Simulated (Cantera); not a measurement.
# Gas-phase reforming

An isothermal, constant-pressure homogeneous reactor starts with CH4 : CO2 : H2 : H2O = 1 : 0.69 : 0.18 : 0.016 (molar parts), at 2123 K and 1.00 atm.

Model: GRI-Mech 3.0 (53 species, 325 reactions), integrated in Cantera.

```json
[
 {"t (s)": "0.000400", "x CH4": "0.0244", "x CO2": "0.0601", "x H2": "0.399", "x H2O2": "1.17e-10", "x H": "0.00211", "x CH2O": "1.77e-5", "x HCO": "6.93e-7"},
 {"t (s)": "0.000812", "x CH4": "0.0138", "x CO2": "0.0255", "x H2": "0.402", "x H2O2": "1.32e-10", "x H": "0.00232", "x CH2O": "9.89e-6", "x HCO": "5.00e-7"},
 {"t (s)": "0.00165", "x CH4": "0.0113", "x CO2": "0.0178", "x H2": "0.434", "x H2O2": "7.99e-11", "x H": "0.00242", "x CH2O": "5.71e-6", "x HCO": "4.03e-7"},
 {"t (s)": "0.00335", "x CH4": "0.00915", "x CO2": "0.0126", "x H2": "0.473", "x H2O2": "3.53e-11", "x H": "0.00250", "x CH2O": "2.80e-6", "x HCO": "3.33e-7"},
 {"t (s)": "0.00681", "x CH4": "0.00673", "x CO2": "0.00756", "x H2": "0.511", "x H2O2": "1.14e-11", "x H": "0.00258", "x CH2O": "1.11e-6", "x HCO": "2.96e-7"},
 {"t (s)": "0.0138", "x CH4": "0.00441", "x CO2": "0.00360", "x H2": "0.540", "x H2O2": "2.40e-12", "x H": "0.00264", "x CH2O": "3.73e-7", "x HCO": "2.85e-7"},
 {"t (s)": "0.0281", "x CH4": "0.00251", "x CO2": "0.00117", "x H2": "0.558", "x H2O2": "<1e-12", "x H": "0.00268", "x CH2O": "1.38e-7", "x HCO": "2.87e-7"},
 {"t (s)": "0.0570", "x CH4": "0.00120", "x CO2": "0.000176", "x H2": "0.566", "x H2O2": "<1e-12", "x H": "0.00270", "x CH2O": "9.32e-8", "x HCO": "2.90e-7"},
 {"t (s)": "0.116", "x CH4": "0.000693", "x CO2": "5.30e-6", "x H2": "0.568", "x H2O2": "<1e-12", "x H": "0.00270", "x CH2O": "9.02e-8", "x HCO": "2.91e-7"},
 {"t (s)": "0.235", "x CH4": "0.000666", "x CO2": "3.42e-7", "x H2": "0.568", "x H2O2": "<1e-12", "x H": "0.00271", "x CH2O": "9.02e-8", "x HCO": "2.91e-7"},
 {"t (s)": "0.478", "x CH4": "0.000666", "x CO2": "3.39e-7", "x H2": "0.568", "x H2O2": "<1e-12", "x H": "0.00271", "x CH2O": "9.02e-8", "x HCO": "2.91e-7"},
 {"t (s)": "0.970", "x CH4": "0.000666", "x CO2": "3.39e-7", "x H2": "0.568", "x H2O2": "<1e-12", "x H": "0.00271", "x CH2O": "9.02e-8", "x HCO": "2.91e-7"},
 {"t (s)": "1.97", "x CH4": "0.000666", "x CO2": "3.39e-7", "x H2": "0.568", "x H2O2": "<1e-12", "x H": "0.00271", "x CH2O": "9.02e-8", "x HCO": "2.91e-7"},
 {"t (s)": "4.00", "x CH4": "0.000666", "x CO2": "3.39e-7", "x H2": "0.568", "x H2O2": "<1e-12", "x H": "0.00271", "x CH2O": "9.02e-8", "x HCO": "2.91e-7"}
]
```
x: mole fraction; the columns are a selection and need not sum to one.

Equilibrium at this temperature and pressure: CH4 0.000666, CO2 3.40e-7, H2 0.568, H2O2 <1e-12, H 0.00271, CH2O 9.02e-8, HCO 2.91e-7 (gas phase only).
